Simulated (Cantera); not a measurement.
Input: 1 mol CO, 0.55 mol NH₃, 4.6 mol H₂, held at 2273.15 K and 0.140 bar.

Equilibrium computed with Cantera from the NASA thermochemical tables; the gas is ideal and each condensed phase is pure. Candidate condensed phases: C, C₆H₆, C₇H₈, C₈H₁₈, H₂O; 136 gas species. Kinetics and transport are ignored.

Q: What is the equilibrium state?

A: 
- x(H₂): 0.792
- x(CO): 0.148
- x(N₂): 0.0406
- x(H): 0.0200
- x(H₂O): 7.32e-5
- x(HCN): 6.89e-5
- x(HNC): 6.05e-6
- x(CO₂): 2.47e-6
- gas amount: 6.767 mol
- log10 activity of C(graphite) (absent): -1.99
